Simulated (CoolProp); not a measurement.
The fluid at 378.84 K and 0.226 MPa is throttled through a valve to 0.111 MPa with no heat exchange. The same conditions are run with several fluids, on thermodynamics alone (safety and materials aside).

Model: reference Helmholtz-energy equation of state of each fluid (C2F6 (R116): Lemmon 2006; R1224YDZ: Akasaka 2023; n-perfluorohexane: Gao 2022; R1234ze(Z): Akasaka 2019; methanol: de Reuck 1993), in CoolProp.

```json
[
 {"fluid": "C2F6 (R116)", "temperature change (K)": "___", "final density (kg/m³)": "___"},
 {"fluid": "R1224YDZ", "temperature change (K)": "-1.6", "final density (kg/m³)": "___"},
 {"fluid": "n-perfluorohexane", "temperature change (K)": "-1.6", "final density (kg/m³)": "___"},
 {"fluid": "R1234ze(Z)", "temperature change (K)": "___", "final density (kg/m³)": "___"},
 {"fluid": "methanol", "temperature change (K)": "___", "final density (kg/m³)": "___"}
]
```

Q: Some entries are withheld; supply them.

A: 
- C2F6 (R116), temperature change (K): -0.5
- C2F6 (R116), final density (kg/m³): 4.89
- R1224YDZ, final density (kg/m³): 5.35
- n-perfluorohexane, final density (kg/m³): 12.5
- R1234ze(Z), temperature change (K): -1.9
- R1234ze(Z), final density (kg/m³): 4.11
- methanol, temperature change (K): -8.0
- methanol, final density (kg/m³): 1.18
